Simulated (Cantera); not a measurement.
Gas-phase reforming

An isothermal, constant-pressure homogeneous reactor starts with CH4 : H2O = 1 : 1.6 (molar parts), at 1425 K and 0.987 atm.

Cantera simulation using GRI-Mech 3.0 (53 species, 325 reactions); the numbers are that mechanism's predictions, not measurements.

```
t (s)     x CH4  x H2O  x H2O2    x C2H6     x CO2   x CH2O    x C2H4
--------  -----  -----  ------  --------  --------  -------  --------
0.000900  0.384  0.615  <1e-12   4.12e-5    <1e-12  3.79e-8   3.60e-6
0.00253   0.384  0.615  <1e-12  0.000149  4.78e-12  1.65e-7   1.96e-5
0.00713   0.383  0.615  <1e-12  0.000416  2.56e-10  6.71e-7  0.000119
0.0201    0.381  0.615  <1e-12  0.000863   1.37e-8  2.27e-6  0.000744
0.0565    0.372  0.612  <1e-12   0.00101   4.20e-7  3.59e-6   0.00277
0.159     0.349  0.602  <1e-12  0.000740   5.80e-6  2.94e-6   0.00415
0.448     0.299  0.578  <1e-12  0.000418   6.24e-5  1.97e-6   0.00405
1.26      0.219  0.539  <1e-12  0.000187  0.000592  1.11e-6   0.00686
3.55      0.136  0.485  <1e-12   9.27e-5   0.00403  5.68e-7    0.0125
10.0      0.109  0.419  <1e-12   7.83e-5    0.0142  3.20e-7    0.0131
```
x: mole fraction; the columns are a selection and need not sum to one.

Equilibrium at this temperature and pressure: CH4 5.83e-6, H2O 0.115, H2O2 <1e-12, C2H6 <1e-12, CO2 0.0153, CH2O 6.06e-8, C2H4 1.20e-11 (gas phase only).
